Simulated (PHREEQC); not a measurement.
PHREEQC input (ion-association model, wateq4f.dat):

```
SOLUTION 1
  temp 25
  units mol/kgw
  pH 7 charge
  S(6) 0.22
  Zn 0.22
  Na 0.0031
  Cl 4.6e-05
END
```

Output (species under 1e-12 mol/kgw left out):

```
Initial solution 1.

-----------------------------Solution composition------------------------------

	Elements           Molality       Moles

	Cl                4.600e-05   4.600e-05
	Na                3.100e-03   3.100e-03
	S(6)              2.200e-01   2.200e-01
	Zn                2.200e-01   2.200e-01

----------------------------Description of solution----------------------------

                                       pH  =   7.660      Charge balance
                                       pe  =   4.000
                        Activity of water  =   0.995
                 Ionic strength (mol/kgw)  =   4.040e-01
                       Mass of water (kg)  =   1.000e+00
                 Total alkalinity (eq/kg)  =   3.054e-03
                       Temperature (°C)  =  25.00
                  Electrical balance (eq)  =  -1.737e-12
 Percent error, 100*(Cat-|An|)/(Cat+|An|)  =  -0.00
                               Iterations  =  12
                                  Total H  = 1.110155e+02
                                  Total O  = 5.638927e+01

----------------------------Distribution of species----------------------------

                                               Log       Log       Log    mole V
   Species          Molality    Activity  Molality  Activity     Gamma  cm³/mol

   OH-             7.007e-07   4.552e-07    -6.154    -6.342    -0.187     (0)
   H+              2.836e-08   2.188e-08    -7.547    -7.660    -0.113      0.00
   H2O             5.551e+01   9.951e-01     1.744    -0.002     0.000     18.07
Cl            4.600e-05
   Cl-             4.204e-05   2.770e-05    -4.376    -4.558    -0.181     (0)
   ZnCl+           2.954e-06   1.967e-06    -5.530    -5.706    -0.177     (0)
   ZnOHCl          1.002e-06   1.100e-06    -5.999    -5.959     0.040     (0)
   ZnCl2           5.197e-11   5.704e-11   -10.284   -10.244     0.040     (0)
Na            3.100e-03
   Na+             2.888e-03   2.062e-03    -2.539    -2.686    -0.146     (0)
   NaSO4-          2.121e-04   1.493e-04    -3.673    -3.826    -0.152     (0)
S(6)          2.200e-01
   ZnSO4           8.142e-02   8.936e-02    -1.089    -1.049     0.040     (0)
   SO4-2           6.464e-02   1.445e-02    -1.190    -1.840    -0.651     (0)
   Zn(SO4)2-2      3.686e-02   1.050e-02    -1.433    -1.979    -0.546     (0)
   NaSO4-          2.121e-04   1.493e-04    -3.673    -3.826    -0.152     (0)
   HSO4-           4.518e-08   3.075e-08    -7.345    -7.512    -0.167     (0)
Zn            2.200e-01
   Zn+2            9.928e-02   2.638e-02    -1.003    -1.579    -0.576     (0)
   ZnSO4           8.142e-02   8.936e-02    -1.089    -1.049     0.040     (0)
   Zn(SO4)2-2      3.686e-02   1.050e-02    -1.433    -1.979    -0.546     (0)
   ZnOH+           1.801e-03   1.315e-03    -2.745    -2.881    -0.136     (0)
   Zn(OH)2         6.257e-04   6.867e-04    -3.204    -3.163     0.040     (0)
   ZnCl+           2.954e-06   1.967e-06    -5.530    -5.706    -0.177     (0)
   ZnOHCl          1.002e-06   1.100e-06    -5.999    -5.959     0.040     (0)
   Zn(OH)3-        1.352e-07   9.875e-08    -6.869    -7.005    -0.136     (0)
   ZnCl2           5.197e-11   5.704e-11   -10.284   -10.244     0.040     (0)
   Zn(OH)4-2       2.499e-12   7.117e-13   -11.602   -12.148    -0.546     (0)

------------------------------Saturation indices-------------------------------

  Phase               SI** log IAP   log K(298 K,   1 atm)

  Bianchite        -1.67     -3.43   -1.76  ZnSO4:6H2O
  Goslarite        -1.47     -3.43   -1.96  ZnSO4:7H2O
  H2(g)           -23.32    -26.47   -3.15  H2
  H2O(g)           -1.51     -0.00    1.51  H2O
  Halite           -8.83     -7.24    1.58  NaCl
  Mirabilite       -6.12     -7.23   -1.11  Na2SO4:10H2O
  O2(g)           -36.55    -39.44   -2.89  O2
  Thenardite       -7.03     -7.21   -0.18  Na2SO4
  Zincite(c)        2.60     13.74   11.14  ZnO
  Zincosite        -6.43     -3.42    3.01  ZnSO4
  Zn(OH)2-a         1.29     13.74   12.45  Zn(OH)2
  Zn(OH)2-b         1.99     13.74   11.75  Zn(OH)2
  Zn(OH)2-c         1.54     13.74   12.20  Zn(OH)2
  Zn(OH)2-e         2.24     13.74   11.50  Zn(OH)2
  Zn(OH)2-g         2.03     13.74   11.71  Zn(OH)2
  Zn2(OH)2SO4       2.82     10.32    7.50  Zn2(OH)2SO4
  Zn2(OH)3Cl        0.06     15.26   15.20  Zn2(OH)3Cl
  Zn3O(SO4)2      -12.12      6.90   19.02  ZnO:2ZnSO4
  Zn4(OH)6SO4       9.39     37.79   28.40  Zn4(OH)6SO4
  Zn5(OH)8Cl2       5.75     44.25   38.50  Zn5(OH)8Cl2
  ZnCl2           -17.72    -10.69    7.03  ZnCl2
  ZnMetal         -35.34     -9.58   25.76  Zn
  ZnO(a)            2.43     13.74   11.31  ZnO
  ZnSO4:H2O        -2.85     -3.42   -0.57  ZnSO4:H2O

**For a gas, SI = log10(fugacity). Fugacity = pressure * phi / 1 atm.
  For ideal gases, phi = 1.
```

This is a speciation only: nothing precipitates in the calculation. Saturation is exceeded, for instance for Zn(OH)2-e, Zn4(OH)6SO4; the values hold only as long as no solid forms. Rows of some solids may be left out of the saturation table. The pe isn't typed and stays at its default of 4, so the indices of metals, sulfur and redox gases mean little.
